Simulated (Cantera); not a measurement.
An isothermal, constant-pressure homogeneous reactor starts with 0.343 % C2H6, 1.76 % O2, 97.9 % N2, equivalence ratio 0.68, at 1450 K and 2.50 bar.

Detailed kinetics in Cantera: GRI-Mech 3.0 (53 species, 325 reactions).

Task: Predict: x(O2) at 200 s; x(H2O) at 200 s; x(O) at 200 s; x(NO) at 200 s.

Result: 
```
Property                                           Result
---------------  ----------------------------------------
x(O2) at 200 s    0.00562 (gas-phase equilibrium 0.00553)
x(H2O) at 200 s     0.0103 (gas-phase equilibrium 0.0103)
x(O) at 200 s     9.58e-8 (gas-phase equilibrium 9.51e-8)
x(NO) at 200 s   3.87e-6 (gas-phase equilibrium 0.000173)
```
